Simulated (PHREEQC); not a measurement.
A made-up water analysis in mg/L, 31 °C, pH 2.92, pe 9.3: Na 2810; K 6.21; Ca 8.81; Mg 265; Cl 1010; S(6) as SO4 6050; Zn 125; Fe(3) 257; Cu(2) 129; Sr 4.58.

Valence states are taken as typed.

Equilibrium calculation in PHREEQC: ion-association model, phreeqc.dat.

Each row changes one thing in this solution. Precipitation was switched off in this run.

```tsv
case	ionic strength (mol/kgw)	Na+ (mol/kgw)	SO4-2 (mol/kgw)	NaSO4- (mol/kgw)	MgSO4 (mol/kgw)	Mg+2 (mol/kgw)	SI of Celestite (SrSO4)	SI of Gypsum (CaSO4:2H2O)
as made	0.179	0.116	0.0410	0.00745	0.00583	0.00518	-0.24	-1.70
temperature from 31 to 70 °C at the same typed pH	0.171	0.116	0.0376	0.00782	0.00748	0.00354	-0.13	-1.70
all concentrations times 2 at the same typed pH	0.342	0.228	0.0753	0.0214	0.0128	0.00944	+0.12	-1.35
```

Complexes and solids missing from the database can't appear. Some of these states are supersaturated (in Jarosite-K, Hematite (slow to form), Celestite, for instance). Away from 25 °C the constants follow the database's enthalpies or fits; those with neither stay at their 25 °C values.
